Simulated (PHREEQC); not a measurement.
Solution (81 °C): 0.0023 mol MgSO4 per kg of water. Closed to the air; pH follows from the charge balance.

Equilibrium calculation in PHREEQC: ion-association model, phreeqc.dat.

Each row changes one thing in this solution. Precipitation was switched off in this run.

```json
[
 {"case": "as made", "pH": "6.21", "ionic strength (mol/kgw)": "0.00586"},
 {"case": "0.0014 mol/kgw TMAH added", "pH": "…", "ionic strength (mol/kgw)": "0.00684"},
 {"case": "diluted 5-fold with water", "pH": "6.25", "ionic strength (mol/kgw)": "…"},
 {"case": "MgSO4 from 0.0023 to 0.00253 mol/kgw", "pH": "6.21", "ionic strength (mol/kgw)": "0.00633"},
 {"case": "MgSO4 replaced by MgCl2 at the same molality", "pH": "6.08", "ionic strength (mol/kgw)": "…"},
 {"case": "MgSO4 replaced by Li2SO4 at the same molality", "pH": "6.39", "ionic strength (mol/kgw)": "0.00684"},
 {"case": "0.00048 mol/kgw SrBr2 added", "pH": "6.21", "ionic strength (mol/kgw)": "…"}
]
```

Problem. Complete the blanks.

Solution. 
- 0.0014 mol/kgw TMAH added, pH: 9.44
- diluted 5-fold with water, ionic strength (mol/kgw): 0.00153
- MgSO4 replaced by MgCl2 at the same molality, ionic strength (mol/kgw): 0.00690
- 0.00048 mol/kgw SrBr2 added, ionic strength (mol/kgw): 0.00715

Some of these states are supersaturated (in Celestite, for instance). At this temperature some constants are extrapolated from 25 °C, and those without enthalpy data are left unchanged.
